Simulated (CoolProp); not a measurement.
A single-stage vapour-compression cycle with the fluid: evaporating at 307.15 K (dew point), condensing at 355.15 K (bubble point), superheat 8 K, subcooling 0 K, compressor efficiency 0.75, no pressure losses. The same conditions are run with several fluids, on thermodynamics alone (safety and materials aside).

The numbers come from the reference Helmholtz-energy equation of state of each fluid (c-C4F8 (RC318): Platzer 1990; neopentane: Lemmon 2006; R365MFC: Lemmon 2016; 1-butene: Lemmon 2005; R227EA: Lemmon 2016; R21: Platzer 1990) in CoolProp. The equations of Platzer and Polt are older, rougher fits.

Task: Rank c-C4F8 (RC318), neopentane, R365MFC, 1-butene, R227EA, R21 by cooling COP, highest first.

Result: R21 (4.01), R365MFC (3.71), 1-butene (3.67), neopentane (3.49), c-C4F8 (RC318) (2.76), R227EA (2.61)

```tsv
fluid	pressure ratio	discharge temperature (K)	refrigerating effect (kJ/kg)	volumetric capacity (kJ/m³)
c-C4F8 (RC318)	3.40	355.1	48.4	1720
neopentane	3.40	355.1	189	1270
R365MFC	4.60	355.2	130	613
1-butene	3.22	367.0	243	2220
R227EA	3.27	357.5	49.7	2250
R21	3.66	393.1	177	1810
```

The compression ends wet for: c-C4F8 (RC318); neopentane; R365MFC.
